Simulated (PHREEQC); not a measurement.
Part of a PHREEQC output (ion-association model, phreeqc.dat) (species under 1e-09 mol/kgw left out):

```
Initial solution 1.

-----------------------------Solution composition------------------------------

	Elements           Molality       Moles

	Cu(2)             2.800e-01   2.800e-01
	Fe(3)             9.000e-04   9.000e-04
	S(6)              5.414e-01   5.414e-01

----------------------------Description of solution----------------------------

                                       pH  =   0.822      Charge balance
                                       pe  =   4.000
    Specific Conductance (µS/cm,  20°C)  = 64333
                        Density (g/cm³)  =   1.05583
                               Volume (L)  =   1.01377
                        Activity of water  =   0.985
                 Ionic strength (mol/kgw)  =   8.152e-01
                       Mass of water (kg)  =   1.000e+00
                 Total alkalinity (eq/kg)  =  -5.218e-01
                       Temperature (°C)  =  20.00
                  Electrical balance (eq)  =   4.643e-12
 Percent error, 100*(Cat-|An|)/(Cat+|An|)  =   0.00
                               Iterations  =  14
                                  Total H  = 1.115324e+02
                                  Total O  = 5.767162e+01

----------------------------Distribution of species----------------------------

                                               Log       Log       Log    mole V
   Species          Molality    Activity  Molality  Activity     Gamma  cm³/mol

   H+              2.005e-01   1.505e-01    -0.698    -0.822    -0.125      0.00
   H2O             5.551e+01   9.845e-01     1.744    -0.007     0.000     18.05
Cu(2)         2.800e-01
   Cu+2            1.680e-01   3.691e-02    -0.775    -1.433    -0.658    -25.24
   CuSO4           1.120e-01   1.351e-01    -0.951    -0.869     0.082     12.42
   CuOH+           3.909e-09   2.415e-09    -8.408    -8.617    -0.209     (0)
Fe(3)         9.000e-04
   FeSO4+          4.161e-04   2.723e-04    -3.381    -3.565    -0.184     (0)
   FeHSO4+2        3.221e-04   1.104e-04    -3.492    -3.957    -0.465     (0)
   Fe(SO4)2-       1.418e-04   1.085e-04    -3.848    -3.965    -0.116     (0)
   Fe+3            1.982e-05   1.497e-06    -4.703    -5.825    -1.122     (0)
   FeOH+2          2.556e-07   4.686e-08    -6.592    -7.329    -0.737     (0)
S(6)          5.414e-01
   HSO4-           3.192e-01   2.442e-01    -0.496    -0.612    -0.116     40.64
   CuSO4           1.120e-01   1.351e-01    -0.951    -0.869     0.082     12.42
   SO4-2           1.092e-01   1.857e-02    -0.962    -1.731    -0.769     16.94
   FeSO4+          4.161e-04   2.723e-04    -3.381    -3.565    -0.184     (0)
   FeHSO4+2        3.221e-04   1.104e-04    -3.492    -3.957    -0.465     (0)
   Fe(SO4)2-       1.418e-04   1.085e-04    -3.848    -3.965    -0.116     (0)

------------------------------Saturation indices-------------------------------

  Phase               SI** log IAP   log K(293 K,   1 atm)

  Fe(OH)3(a)       -8.27     -3.38    4.89  Fe(OH)3
  Goethite         -2.55     -3.37   -0.82  FeOOH
  H2(g)            -9.68    -12.77   -3.09  H2
  H2O(g)           -1.64     -0.01    1.63  H2O
  Hematite         -3.11     -6.74   -3.62  Fe2O3
  O2(g)           -65.63    -68.49   -2.85  O2

**For a gas, SI = log10(fugacity). Fugacity = pressure * phi / 1 atm.
  For ideal gases, phi = 1.
```

### Question
What share of the Cu does its main species hold, and what mean charge does dissolved Cu carry?

### Answer
Cu+2 holds 60 % of the Cu; over all its species the charge per Cu is 1.20.

This is a speciation only: nothing precipitates in the calculation. Caution: at this ionic strength the ion-association model is outside its range; a Pitzer model would be the better tool where its parameters exist. Complexes and solids missing from the database can't appear. Rows of some solids may be left out of the saturation table. The pe isn't typed and stays at its default of 4, so the indices of metals, sulfur and redox gases mean little.
